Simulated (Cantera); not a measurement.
Dilute partial oxidation

An isothermal, constant-pressure homogeneous reactor starts with C2H4 : O2 : N2 = 0.087 : 0.0076 : 1 (molar parts), at 1500 K and 1000000 Pa.

Computed with Cantera and GRI-Mech 3.0 (53 species, 325 reactions). GRI-Mech 3.0 was tuned for natural gas; its chemistry of ethylene as a main component is partial and can be far from experiment. GRI-Mech 3.0 stops at C3 and has no aromatics, soot or wall deposition, so with more carbon than oxygen in the feed, carbon stays in small species such as C2H2 where larger ones or solid carbon would form.

```tsv
t (s)	x C2H4	x O2	x HCN	x H2O	x CO	x N2O	x CH2O
0.000700	0.0315	6.81e-6	4.23e-7	0.00172	0.0108	4.92e-9	1.51e-6
0.00172	0.0213	6.23e-7	4.23e-7	0.00171	0.0111	3.14e-9	1.20e-7
0.00421	0.0137	3.53e-8	4.20e-7	0.00169	0.0112	1.28e-9	1.04e-8
0.0103	0.00962	3.57e-10	4.19e-7	0.00168	0.0111	1.69e-10	5.63e-9
0.0253	0.00873	<1e-12	4.19e-7	0.00167	0.0111	1.46e-12	5.69e-9
0.0622	0.00827	<1e-12	4.20e-7	0.00165	0.0112	<1e-12	5.96e-9
0.153	0.00761	<1e-12	4.22e-7	0.00159	0.0112	<1e-12	6.33e-9
0.374	0.00698	<1e-12	4.24e-7	0.00148	0.0114	<1e-12	6.55e-9
0.918	0.00675	<1e-12	4.27e-7	0.00126	0.0116	<1e-12	6.13e-9
2.25	0.00675	<1e-12	4.34e-7	0.000877	0.0120	<1e-12	5.03e-9
5.52	0.00676	<1e-12	4.52e-7	0.000371	0.0127	<1e-12	3.63e-9
13.5	0.00677	<1e-12	4.97e-7	4.68e-5	0.0131	<1e-12	2.78e-9
33.2	0.00677	<1e-12	6.09e-7	3.31e-7	0.0131	<1e-12	2.66e-9
81.5	0.00677	<1e-12	8.88e-7	2.98e-8	0.0131	<1e-12	2.66e-9
200	0.00677	<1e-12	1.60e-6	3.08e-8	0.0131	<1e-12	2.66e-9
```
x: mole fraction; the columns are a selection and need not sum to one.

Equilibrium at this temperature and pressure: C2H4 0.00345, O2 <1e-12, HCN 0.0677, H2O 5.48e-8, CO 0.0130, N2O <1e-12, CH2O 3.08e-9 (gas phase only).
